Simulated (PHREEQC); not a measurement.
# Acid mine or pickling water (model solution)

A made-up water analysis in mg/kgw, 75 °C, pH 2.62, pe 10.4:

```tsv
constituent	mg/kgw
Na	448
K	0.79
Ca	59.3
Mg	106
Cl	350
S(6) as SO4	1240
O(0) (dissolved oxygen)	8.32
Li	0.683
```

Valence states are taken as typed.

Computed with PHREEQC (ion-association model, wateq4f.dat).

### Question
Give the saturation index SI = log(IAP/K) of Epsomite (MgSO4:7H2O), Gypsum (CaSO4:2H2O), before anything precipitates. Which could form?

### Answer
Epsomite -3.65; Gypsum -1.11. All of them are undersaturated. (pH 2.62.)

At this temperature some constants are extrapolated from 25 °C, and those without enthalpy data are left unchanged.
